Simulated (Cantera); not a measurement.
Feed: 1 mol Al, 11 mol NH3, 64 mol CO, held at 0.510 bar.

These are equilibrium values from Cantera (NASA tables, ideal gas, pure condensed phases), not measurements of a reactor. Candidate condensed phases: Al, AlN, Al2O3, C, C6H6, C7H8, C8H18, H2O; 148 gas species. Equilibrium is a limit: real reactors are often held back by kinetics, nucleation or transport.

x: gas mole fraction; n: condensed amount in mol.

```json
[
 {"T (K)": "1175", "x CO": "0.730", "x H2": "0.194", "x N2": "0.0658", "x CO2": "?", "x H2O": "0.00250", "x HCN": "6.34e-6", "x H": "7.56e-8", "n Al2O3(s)": "0.500", "n C(graphite)": "2.29"},
 {"T (K)": "1275", "x CO": "0.737", "x H2": "0.195", "x N2": "0.0653", "x CO2": "?", "x H2O": "0.000853", "x HCN": "1.84e-5", "x H": "4.55e-7", "n Al2O3(s)": "0.500", "n C(graphite)": "1.72"},
 {"T (K)": "1375", "x CO": "0.739", "x H2": "0.195", "x N2": "0.0651", "x CO2": "?", "x H2O": "0.000338", "x HCN": "4.55e-5", "x H": "2.12e-6", "n Al2O3(s)": "0.500", "n C(graphite)": "1.57"},
 {"T (K)": "1475", "x CO": "0.739", "x H2": "0.195", "x N2": "0.0651", "x CO2": "?", "x H2O": "0.000152", "x HCN": "9.95e-5", "x H": "8.02e-6", "n Al2O3(s)": "0.500", "n C(graphite)": "1.52"},
 {"T (K)": "1575", "x CO": "0.740", "x H2": "0.195", "x N2": "0.0650", "x CO2": "?", "x H2O": "7.55e-5", "x HCN": "0.000197", "x H": "2.57e-5", "n Al2O3(s)": "0.500", "n C(graphite)": "1.49"},
 {"T (K)": "1675", "x CO": "0.740", "x H2": "0.195", "x N2": "0.0649", "x CO2": "?", "x H2O": "4.09e-5", "x HCN": "0.000359", "x H": "7.18e-5", "n Al2O3(s)": "0.500", "n C(graphite)": "1.47"},
 {"T (K)": "1775", "x CO": "0.740", "x H2": "0.195", "x N2": "0.0648", "x CO2": "?", "x H2O": "2.38e-5", "x HCN": "0.000609", "x H": "0.000179", "n Al2O3(s)": "0.500", "n C(graphite)": "1.44"},
 {"T (K)": "1875", "x CO": "0.739", "x H2": "0.194", "x N2": "0.0646", "x CO2": "?", "x H2O": "1.46e-5", "x HCN": "0.000977", "x H": "0.000405", "n Al2O3(s)": "0.500", "n C(graphite)": "1.40"}
]
```

Problem. Complete the blanks.

Solution. 
- 1175, x CO2: 0.00736
- 1275, x CO2: 0.00194
- 1375, x CO2: 0.000620
- 1475, x CO2: 0.000232
- 1575, x CO2: 9.87e-5
- 1675, x CO2: 4.68e-5
- 1775, x CO2: 2.42e-5
- 1875, x CO2: 1.35e-5
